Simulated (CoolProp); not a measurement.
R1234ze(E) at 293.15 K and 0.329 MPa is compressed adiabatically to 0.947 MPa with isentropic efficiency 0.8. Each further row changes one setting.

Values from CoolProp's reference Helmholtz-energy equation of state, Thol 2016.

```csv
case,work (kJ/kg),final temperature (K),final density (kg/m³)
as stated,?,331.6,?
efficiency 1,?,326.8,48.9
efficiency 0.65,?,?,46.0
```

Q: Some entries are withheld; supply them.

A: 
- as stated, work (kJ/kg): 25.9
- as stated, final density (kg/m³): 47.5
- efficiency 1, work (kJ/kg): 20.7
- efficiency 0.65, work (kJ/kg): 31.9
- efficiency 0.65, final temperature (K): 337.1
